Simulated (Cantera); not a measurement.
## Equilibrium for metals in furnace atmospheres: Al + NH₃ + CO

Feed: 1 mol Al, 1.3 mol NH₃, 1.9 mol CO.

Method: chemical equilibrium by Gibbs-energy minimisation in Cantera with the NASA 1993 tables (ideal gas, pure condensed phases). Candidate condensed phases: Al, AlN, Al₂O₃, C, C₆H₆, C₇H₈, C₈H₁₈, H₂O; 148 gas species. Mutual solubility and eutectic melting of coexisting phases are not modelled. Condensed phases not in the tables: aluminium oxynitride. Rates play no part.

Stable condensed phases:

```
T in K \ P in Pa
              10      61     370    2200   13000   82000  500000 3000000
   1975        A       A       B       B       B       C       C       D
   1825        A       B       B       B       C       C       D       D
   1675        B       B       E       C       C       D       D       D
   1525        B       E       C       C       D       D       D       D
   1375        C       C       D       D       D       D       D       D
   1225        D       D       D       D       D       D       D       D
   1075        D       D       D       D       D       D       D       D
    925        D       D       D       D       D       D       D       D
    775        D       D       D       D       D       D       D       D
    625        D       D       D       D       D       D       D       D
```

A: gas only; B: AlN; C: AlN + Al₂O₃ + C; D: Al₂O₃ + C; E: AlN + Al₂O₃.
